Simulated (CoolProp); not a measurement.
n-dodecane at 453.65 K and 0.0318 MPa flows at 4.2 m/s in a round tube of 100 mm bore and 0.25 µm roughness, fully developed (64/Re and Nu = 3.66 if laminar; Colebrook and Gnielinski if turbulent). Each further row changes one setting.

The numbers come from the reference Helmholtz-energy equation of state, Lemmon 2004 in CoolProp. It is a short technical equation, of lower accuracy than the large ones.

```tsv
case	Reynolds number	Darcy friction factor	pressure drop (Pa/m)	heat-transfer coefficient (W/(m² K))	mass flow (kg/h)
as stated	90500	0.0184	2.40	36.5	176
velocity 8.4 m/s	181000	0.0160	8.33	63.3	351
diameter 200 mm	181000	0.0160	1.04	31.6	703
```

Viscosity comes from a separate model (Huber 2004). Thermal conductivity comes from a separate model (Huber 2004).
